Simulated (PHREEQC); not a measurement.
Part of a PHREEQC output (ion-association model, wateq4f.dat) (species under 1e-09 mol/kgw left out):

```
Initial solution 1.

-----------------------------Solution composition------------------------------

	Elements           Molality       Moles

	Cl                1.100e-01   1.100e-01
	Fe(3)             1.020e-03   1.020e-03
	Li                3.800e-04   3.800e-04
	S(6)              1.720e-03   1.720e-03

----------------------------Description of solution----------------------------

                                       pH  =   1.050      Charge balance
                                       pe  =   4.000
                        Activity of water  =   0.996
                 Ionic strength (mol/kgw)  =   1.132e-01
                       Mass of water (kg)  =   1.000e+00
                 Total alkalinity (eq/kg)  =  -1.120e-01
                       Temperature (°C)  =  25.00
                  Electrical balance (eq)  =   4.654e-14
 Percent error, 100*(Cat-|An|)/(Cat+|An|)  =   0.00
                               Iterations  =  15
                                  Total H  = 1.111225e+02
                                  Total O  = 5.551311e+01

----------------------------Distribution of species----------------------------

                                               Log       Log       Log    mole V
   Species          Molality    Activity  Molality  Activity     Gamma  cm³/mol

   H+              1.087e-01   8.917e-02    -0.964    -1.050    -0.086      0.00
   H2O             5.551e+01   9.962e-01     1.744    -0.002     0.000     18.07
Cl            1.100e-01
   Cl-             1.094e-01   8.262e-02    -0.961    -1.083    -0.122     (0)
   FeCl+2          4.231e-04   1.529e-04    -3.374    -3.816    -0.442     (0)
   FeCl2+          7.287e-05   5.643e-05    -4.137    -4.249    -0.111     (0)
   FeCl3           4.542e-07   4.662e-07    -6.343    -6.331     0.011     (0)
Fe(3)         1.020e-03
   FeCl+2          4.231e-04   1.529e-04    -3.374    -3.816    -0.442     (0)
   Fe+3            3.644e-04   6.128e-05    -3.438    -4.213    -0.774     (0)
   FeSO4+          9.677e-05   7.503e-05    -4.014    -4.125    -0.111     (0)
   FeCl2+          7.287e-05   5.643e-05    -4.137    -4.249    -0.111     (0)
   FeHSO4+2        4.983e-05   1.791e-05    -4.302    -4.747    -0.444     (0)
   FeOH+2          1.223e-05   4.420e-06    -4.912    -5.355    -0.442     (0)
   FeCl3           4.542e-07   4.662e-07    -6.343    -6.331     0.011     (0)
   Fe(SO4)2-       2.367e-07   1.833e-07    -6.626    -6.737    -0.111     (0)
   Fe2(OH)2+4      3.149e-08   5.259e-10    -7.502    -9.279    -1.777     (0)
   Fe(OH)2+        2.094e-08   1.635e-08    -7.679    -7.786    -0.107     (0)
Li            3.800e-04
   Li+             3.798e-04   2.995e-04    -3.420    -3.524    -0.103     (0)
   LiSO4-          1.883e-07   1.460e-07    -6.725    -6.836    -0.111     (0)
S(6)          1.720e-03
   HSO4-           1.260e-03   9.681e-04    -2.899    -3.014    -0.115     (0)
   SO4-2           3.123e-04   1.117e-04    -3.505    -3.952    -0.447     (0)
   FeSO4+          9.677e-05   7.503e-05    -4.014    -4.125    -0.111     (0)
   FeHSO4+2        4.983e-05   1.791e-05    -4.302    -4.747    -0.444     (0)
   Fe(SO4)2-       2.367e-07   1.833e-07    -6.626    -6.737    -0.111     (0)
   LiSO4-          1.883e-07   1.460e-07    -6.725    -6.836    -0.111     (0)

------------------------------Saturation indices-------------------------------

  Phase               SI** log IAP   log K(298 K,   1 atm)

  Fe(OH)2.7Cl.3     1.33     -1.71   -3.04  Fe(OH)2.7Cl0.3
  Fe(OH)3(a)       -5.96     -1.07    4.89  Fe(OH)3
  Goethite         -0.07     -1.07   -1.00  FeOOH
  H2(g)           -10.10    -13.25   -3.15  H2
  H2O(g)           -1.51     -0.00    1.51  H2O
  Hematite          1.88     -2.13   -4.01  Fe2O3
  JarositeH        -9.91    -15.30   -5.39  (H3O)Fe3(SO4)2(OH)6
  Maghemite        -8.52     -2.13    6.39  Fe2O3
  O2(g)           -62.99    -65.88   -2.89  O2

**For a gas, SI = log10(fugacity). Fugacity = pressure * phi / 1 atm.
  For ideal gases, phi = 1.
```

Task: What share of the Fe does its main species hold, and what mean charge does dissolved Fe carry?

Result: FeCl+2 holds 41 % of the Fe; over all its species the charge per Fe is 2.19.

No solid was allowed to form. The solution is supersaturated, for example in Hematite (slow to form), so a real one may precipitate; this is no full list. Rows of some solids may be left out of the saturation table. The pe isn't typed and stays at its default of 4, so the indices of metals, sulfur and redox gases mean little.
